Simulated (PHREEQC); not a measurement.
BaCl2 is added in steps, without added water, to 1 kg of water holding 0.0044 mol/kgw CaSO4 and 0.00034 mol/kgw Na2SO4, at 75 °C. O2 is buffered at 0.21 atm. The system is closed to CO2. The run lets Gypsum, Barite, Portlandite, Halite, Mirabilite precipitate or redissolve, and no other solid.

Base run: PHREEQC, ion-association model, wateq4f.dat. Each further column changes one thing. The table gives Ba+2 (mol/kgw).

| BaCl2 added (mol) | base | 0.00073 mol/kgw CsBr added | CaSO4 from 0.0044 to 0.00396 mol/kgw | temperature from 75 to 80 °C | no solid may form |
|---|---|---|---|---|---|
| 0 | 0 | 0 | 0 | 0 | 0 |
| 0.001109 | 2.99e-7 | 3.04e-7 | ___ | 3.11e-7 | 0.000717 |
| 0.002441 | 4.83e-7 | 4.91e-7 | ___ | 5.04e-7 | 0.00166 |
| 0.00355 | 9.56e-7 | 9.72e-7 | ___ | 9.99e-7 | ___ |
| 0.004659 | 1.26e-5 | 1.28e-5 | ___ | 1.31e-5 | ___ |
| 0.005991 | 0.00125 | 0.00125 | ___ | 0.00125 | 0.00452 |
| 0.0071 | 0.00236 | 0.00236 | 0.00280 | 0.00236 | 0.00547 |

Q: Complete the blanks.

A: 
- 0.001109, CaSO4 from 0.0044 to 0.00396 mol/kgw: 3.23e-7
- 0.002441, CaSO4 from 0.0044 to 0.00396 mol/kgw: 5.67e-7
- 0.00355, CaSO4 from 0.0044 to 0.00396 mol/kgw: 1.44e-6
- 0.00355, no solid may form: 0.00251
- 0.004659, CaSO4 from 0.0044 to 0.00396 mol/kgw: 0.000362
- 0.004659, no solid may form: 0.00340
- 0.005991, CaSO4 from 0.0044 to 0.00396 mol/kgw: 0.00169

At this temperature some constants are extrapolated from 25 °C, and those without enthalpy data are left unchanged. In at least one series the solution becomes supersaturated in solids that the run did not let form, among them Barite.
